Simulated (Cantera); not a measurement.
Input (Python, Cantera):

```python
import numpy as np
import cantera as ct

gas = ct.Solution("gri30.yaml")
gas.TPX = 400, 170000, {'C2H4': 1, 'O2': 4.17, 'N2': 15.7}
inlet = ct.Reservoir(gas, clone=True)
gas.equilibrate("HP")  # start burning
reactor = ct.IdealGasConstPressureReactor(gas, energy="on", clone=False)
exhaust = ct.Reservoir(gas, clone=True)
tau = [0.024, 0.01, 0.0041, 0.0017, 0.0007, 0.00029, 0.00012, 4.8e-05, 2e-05, 8.2e-06][0]
for a, b in ((inlet, reactor), (reactor, exhaust)):
    ct.MassFlowController(a, b, mdot=lambda t: reactor.mass / tau)
net = ct.ReactorNet([reactor])
show = ['C2H4', 'O2', 'CH2O', 'CO', 'HO2', 'CH3']

rows = []
print(f"{'tau/s':>10s}{'T/K':>9s}" + "".join(f"{s:>11s}" for s in show))
for tau in [0.024, 0.01, 0.0041, 0.0017, 0.0007, 0.00029, 0.00012, 4.8e-05, 2e-05, 8.2e-06]:
    net.initial_time = 0.0
    net.advance(30 * tau)
    before = gas.X
    net.advance(40 * tau)
    drift = np.max(np.abs(gas.X - before) / (gas.X + 1e-9))
    rows.append([gas.T, *gas[show].X, drift])
    print(f"{tau:10.3e}{gas.T:9.1f}" + "".join(f"{x:11.3e}" for x in gas[show].X))
```

Result:

```
     tau/s      T/K       C2H4         O2       CH2O         CO        HO2        CH3
 2.400e-02   2092.0  4.855e-06  5.615e-02  4.137e-07  2.330e-03  2.308e-06  4.494e-07
 1.000e-02   2075.8  8.765e-06  5.663e-02  8.232e-07  3.625e-03  3.047e-06  8.867e-07
 4.100e-03   2048.8  1.540e-05  5.743e-02  1.618e-06  5.756e-03  4.552e-06  1.705e-06
 1.700e-03   2009.2  2.682e-05  5.866e-02  3.120e-06  8.827e-03  7.236e-06  3.200e-06
 7.000e-04   1954.3  4.844e-05  6.047e-02  6.079e-06  1.299e-02  1.175e-05  6.069e-06
 2.900e-04   1883.7  9.338e-05  6.312e-02  1.216e-05  1.837e-02  1.888e-05  1.186e-05
 1.200e-04   1794.5  2.050e-04  6.750e-02  2.657e-05  2.594e-02  3.101e-05  2.520e-05
 4.800e-05   1664.3  6.548e-04  7.749e-02  7.869e-05  3.964e-02  6.483e-05  7.145e-05
 2.000e-05    400.0  4.792e-02  1.998e-01 -1.169e-17 -2.918e-16 -6.139e-18 -1.638e-21
 8.200e-06    400.0  4.792e-02  1.998e-01 -1.654e-20 -4.130e-19 -8.688e-21 -2.316e-24
```

Detailed kinetics in Cantera: GRI-Mech 3.0 (53 species, 325 reactions). GRI-Mech 3.0 was tuned for natural gas; its chemistry of ethylene as a main component is partial and can be far from experiment.
